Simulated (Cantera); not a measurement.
Cantera run:

```python
import numpy as np
import cantera as ct

gas_names = """
    C CN CO CO2 C2 CCN CNC C2N2 C2O C3 C3O2 C4 C4N2 C5 N NCO NO NO2 NO3 N2 N2O O O2 O3 Ti TiO TiO2
""".split()
cond_names = """
    C(gr) Ti(a) Ti(b) Ti(L) TiC(s) TiC(L) TiN(s) TiN(L) TiO(a) TiO(b) TiO(L) TiO2(ru) TiO2(L) Ti2O3(a)
    Ti2O3(b) Ti2O3(L) Ti3O5(a) Ti3O5(b) Ti3O5(L) Ti4O7(s) Ti4O7(L)
""".split()


def load(file, names, dense=False):
    # The tables refer to 1 bar. Condensed volumes are neglected.
    table = {s.name: s for s in ct.Species.list_from_file(file)}
    out = []
    for n in names:
        d = dict(table[n].input_data)
        d["thermo"] = dict(d["thermo"], **{"reference-pressure": 1e5})
        if dense:
            d["equation-of-state"] = {"model": "constant-volume", "density": "1e6 g/cm^3"}
        out.append(ct.Species.from_dict(d))
    return out


gas = ct.Solution(thermo="ideal-gas", species=load("nasa_gas.yaml", gas_names))
cond = {s.name: ct.Solution(thermo="fixed-stoichiometry", species=[s], name=s.name)
        for s in load("nasa_condensed.yaml", cond_names, dense=True)}
atoms = {
    'Ti': {'Ti': 1},
    'CO2': {'C': 1, 'O': 2},
    'N2': {'N': 2},
}
top_T = {'C(gr)': 4500}  # K; cautious upper limits of use, not melting points


def equilibrate(T, P, feed):
    n = {}
    for name, mol in feed.items():
        for a, k in atoms[name].items():
            n[a] = n.get(a, 0.0) + k * mol
    gas.TPX = T, P, n
    mass = sum(n.values()) * gas.mean_molecular_weight
    gas.equilibrate("TP")
    valid = [c for c in cond.values() if c.min_temp <= T <= top_T.get(c.name, c.max_temp)]
    mix = ct.Mixture([(gas, mass / gas.mean_molecular_weight)] + [(c, 0.0) for c in valid])
    mix.T, mix.P = T, P
    mix.equilibrate("TP", solver="vcs", rtol=1e-11, max_steps=5000)
    return mix


results = []
feed = {'Ti': 1, 'CO2': 0.017, 'N2': 110}  # mol
for P in [10, 82, 670, 5500, 45000, 370000, 3000000]:
    for T in [625, 725, 825, 925, 1025, 1125, 1225, 1325, 1425]:
        mix = equilibrate(T, P, feed)
        results.append((T, P, feed, dict(zip(mix.species_names, mix.species_moles))))

for T, P, feed, n in results:
    print(f"{T:7g} {P:10.4g}  " + (" + ".join(c for c in cond_names if n.get(c, 0) > 1e-12) or "gas only"))
```

It prints:

```
    625         10  C(gr) + TiN(s) + TiO2(ru)
    725         10  C(gr) + TiN(s) + TiO2(ru)
    825         10  TiN(s) + TiO2(ru)
    925         10  TiN(s) + Ti4O7(s)
   1025         10  TiN(s) + Ti4O7(s)
   1125         10  TiN(s) + Ti3O5(b)
   1225         10  TiN(s) + Ti3O5(b)
   1325         10  TiN(s) + Ti2O3(b)
   1425         10  TiN(s) + Ti2O3(b)
    625         82  C(gr) + TiN(s) + TiO2(ru)
    725         82  C(gr) + TiN(s) + TiO2(ru)
    825         82  TiN(s) + TiO2(ru)
    925         82  TiN(s) + TiO2(ru)
   1025         82  TiN(s) + Ti4O7(s)
   1125         82  TiN(s) + Ti4O7(s)
   1225         82  TiN(s) + Ti3O5(b)
   1325         82  TiN(s) + Ti3O5(b)
   1425         82  TiN(s) + Ti2O3(b)
    625        670  C(gr) + TiN(s) + TiO2(ru)
    725        670  C(gr) + TiN(s) + TiO2(ru)
    825        670  TiN(s) + TiO2(ru)
    925        670  TiN(s) + TiO2(ru)
   1025        670  TiN(s) + Ti4O7(s)
   1125        670  TiN(s) + Ti4O7(s)
   1225        670  TiN(s) + Ti3O5(b)
   1325        670  TiN(s) + Ti3O5(b)
   1425        670  TiN(s) + Ti3O5(b)
    625       5500  C(gr) + TiN(s) + TiO2(ru)
    725       5500  C(gr) + TiN(s) + TiO2(ru)
    825       5500  C(gr) + TiN(s) + TiO2(ru)
    925       5500  TiN(s) + TiO2(ru)
   1025       5500  TiN(s) + TiO2(ru)
   1125       5500  TiN(s) + Ti4O7(s)
   1225       5500  TiN(s) + Ti4O7(s)
   1325       5500  TiN(s) + Ti3O5(b)
   1425       5500  TiN(s) + Ti3O5(b)
    625    4.5e+04  C(gr) + TiN(s) + TiO2(ru)
    725    4.5e+04  C(gr) + TiN(s) + TiO2(ru)
    825    4.5e+04  C(gr) + TiN(s) + TiO2(ru)
    925    4.5e+04  TiN(s) + TiO2(ru)
   1025    4.5e+04  TiN(s) + TiO2(ru)
   1125    4.5e+04  TiN(s) + TiO2(ru)
   1225    4.5e+04  TiN(s) + Ti4O7(s)
   1325    4.5e+04  TiN(s) + Ti4O7(s)
   1425    4.5e+04  TiN(s) + Ti3O5(b)
    625    3.7e+05  C(gr) + TiN(s) + TiO2(ru)
    725    3.7e+05  C(gr) + TiN(s) + TiO2(ru)
    825    3.7e+05  C(gr) + TiN(s) + TiO2(ru)
    925    3.7e+05  C(gr) + TiN(s) + TiO2(ru)
   1025    3.7e+05  TiN(s) + TiO2(ru)
   1125    3.7e+05  TiN(s) + TiO2(ru)
   1225    3.7e+05  TiN(s) + Ti4O7(s)
   1325    3.7e+05  TiN(s) + Ti4O7(s)
   1425    3.7e+05  TiN(s) + Ti4O7(s)
    625      3e+06  C(gr) + TiN(s) + TiO2(ru)
    725      3e+06  C(gr) + TiN(s) + TiO2(ru)
    825      3e+06  C(gr) + TiN(s) + TiO2(ru)
    925      3e+06  C(gr) + TiN(s) + TiO2(ru)
   1025      3e+06  C(gr) + TiN(s) + TiO2(ru)
   1125      3e+06  TiN(s) + TiO2(ru)
   1225      3e+06  TiN(s) + TiO2(ru)
   1325      3e+06  TiN(s) + Ti4O7(s)
   1425      3e+06  TiN(s) + Ti4O7(s)
```

Equilibrium computed with Cantera from the NASA thermochemical tables; the gas is ideal and each condensed phase is pure. Mutual solubility and eutectic melting of coexisting phases are not modelled. TiN: taken at fixed stoichiometry. Condensed phases not in the tables: Magnéli phases beyond Ti4O7.
